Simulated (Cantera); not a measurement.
An isothermal, constant-pressure homogeneous reactor starts with 40.0 % CH4, 60.0 % CO2, at 1325 K and 1.00 bar.

Computed with Cantera and GRI-Mech 3.0 (53 species, 325 reactions).

x: mole fraction; the columns are a selection and need not sum to one.

```tsv
t (s)	x CH4	x CO2	x H2O2	x C2H4	x CH2O	x CH2CO	x C2H6
2.00e-6	0.400	0.600	<1e-12	<1e-12	<1e-12	<1e-12	<1e-12
5.79e-6	0.400	0.600	<1e-12	<1e-12	<1e-12	<1e-12	<1e-12
1.68e-5	0.400	0.600	<1e-12	<1e-12	<1e-12	<1e-12	3.40e-12
4.85e-5	0.400	0.600	<1e-12	3.68e-12	<1e-12	<1e-12	8.29e-11
0.000140	0.400	0.600	<1e-12	9.98e-11	2.72e-12	<1e-12	2.01e-9
0.000406	0.400	0.600	<1e-12	2.43e-9	6.08e-11	<1e-12	4.69e-8
0.00118	0.400	0.600	<1e-12	4.70e-8	1.13e-9	<1e-12	8.82e-7
0.00340	0.400	0.600	<1e-12	?	?	<1e-12	?
0.00985	0.400	0.600	<1e-12	2.16e-6	3.99e-8	<1e-12	3.00e-5
0.0285	0.400	0.600	<1e-12	?	?	1.35e-12	?
0.0825	0.399	0.600	<1e-12	7.20e-5	3.40e-7	1.74e-11	0.000246
0.239	0.398	0.600	<1e-12	0.000463	5.37e-7	2.94e-10	0.000477
0.691	0.392	0.598	<1e-12	0.00163	5.58e-7	5.60e-9	0.000524
2.00	0.377	0.589	<1e-12	0.00253	4.83e-7	9.20e-8	0.000418
```

Question: Fill in the missing entries.

Answer: 
- 0.00340, x C2H4: 4.35e-7
- 0.00340, x CH2O: 9.75e-9
- 0.00340, x C2H6: 7.56e-6
- 0.0285, x C2H4: 1.11e-5
- 0.0285, x CH2O: 1.30e-7
- 0.0285, x C2H6: 9.25e-5
